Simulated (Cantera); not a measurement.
What does this Cantera script print?

```python
import numpy as np
import cantera as ct

gas_names = [...]  # 136 gases of nasa_gas.yaml made of C, H, N, O
cond_names = """
    C(gr) C6H6(L) C7H8(L) C8H18(L),n-octa H2O(s) H2O(L)
""".split()


# ... load() reads the species with a 1 bar reference pressure and builds the phases ...
atoms = {
    'CO': {'C': 1, 'O': 1},
    'NH3': {'N': 1, 'H': 3},
}
top_T = {'C(gr)': 4500}  # K; cautious upper limits of use, not melting points


# ... equilibrate(T, P, feed) seeds the gas with the atoms and calls Mixture.equilibrate('TP', solver="vcs", rtol=1e-11, max_steps=5000) ...
results = []
feed = {'CO': 1, 'NH3': 0.049}  # mol
T = 1750  # K
P = 78  # Pa
mix = equilibrate(T, P, feed)
results.append((T, P, feed, dict(zip(mix.species_names, mix.species_moles))))
print(gas.report(threshold=1e-05))
for i in range(1, mix.n_phases):
    print(f"{mix.phase(i).name:16s} {mix.phase_moles(i):12.5e} mol")
```

It prints:

```
       temperature   1750 K
          pressure   78 Pa
           density   0.00014068 kg/m^3
  mean mol. weight   26.242 kg/kmol
   phase of matter   gas

                          1 kg             1 kmol
                     ---------------   ---------------
          enthalpy       -2.0072e+06       -5.2673e+07  J
   internal energy       -2.5616e+06       -6.7223e+07  J
           entropy             11867        3.1142e+05  J/K
    Gibbs function       -2.2775e+07       -5.9765e+08  J
 heat capacity c_p            1356.2             35590  J/K
 heat capacity c_v            1039.4             27276  J/K

                      mass frac. Y      mole frac. X     chem. pot. / RT
                     ---------------   ---------------   ---------------
                CO           0.97106           0.90977           -42.103
                 H        8.2051e-05         0.0021361            -14.47
                H2         0.0050548          0.065798           -28.941
                N2          0.023792          0.022288           -37.459
     [ +132 minor]        9.9088e-06        7.9236e-06

C(gr)             0.00000e+00 mol
```

These are equilibrium values from Cantera (NASA tables, ideal gas, pure condensed phases), not measurements of a reactor.
